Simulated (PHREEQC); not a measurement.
Consider water at 20 °C with 0.0014 mol FeCl3, 0.0024 mol CuCl2 and 0.0017 mol NaF per kg of water. Closed to the air; pH follows from the charge balance.

Model: ion-association model, phreeqc.dat, run in PHREEQC.

Q: Give the saturation index SI = log(IAP/K) of Hematite (Fe2O3), Fe(OH)3(a) (Fe(OH)3), Goethite (FeOOH), before anything precipitates. Which could form?

A: Hematite +14.27; Fe(OH)3(a) +0.43; Goethite +6.14. Supersaturated: Hematite, Fe(OH)3(a), Goethite. (pH 3.48.)

Fluoro complexes past AlF4- and FeF3 are missing from the database.

A positive SI says that a solid can form, not how fast.
